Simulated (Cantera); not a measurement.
Input: 1 mol Al, 13 mol NH₃, 25 mol CO, equilibrated at 1800 K and 10000 Pa.

These are equilibrium values from Cantera (NASA tables, ideal gas, pure condensed phases), not measurements of a reactor. Candidate condensed phases: Al, AlN, Al₂O₃, C, C₆H₆, C₇H₈, C₈H₁₈, H₂O; 148 gas species. Mutual solubility and eutectic melting of coexisting phases are not modelled. Equilibrium is a limit: real reactors are often held back by kinetics, nucleation or transport.

**Question.** What is the equilibrium state?

**Answer.** 
```
Quantity                                    Result
--------------------------------------  ----------
x(CO)                                        0.494
x(H₂)                                        0.385
x(N₂)                                        0.119
x(HCN)                                    0.000963
x(H)                                      0.000703
x(HNC)                                     3.65e-5
x(C₂H₂ (acetylene))                        3.63e-5
x(Al)                                      2.76e-5
x(CH₄)                                     8.38e-6
n(AlN(s))                                0.962 mol
n(Al₂O₃(s))                             0.0179 mol
gas amount                               50.48 mol
log10 activity of C(graphite) (absent)       -0.13
log10 activity of Al(l) (absent)             -2.46
```
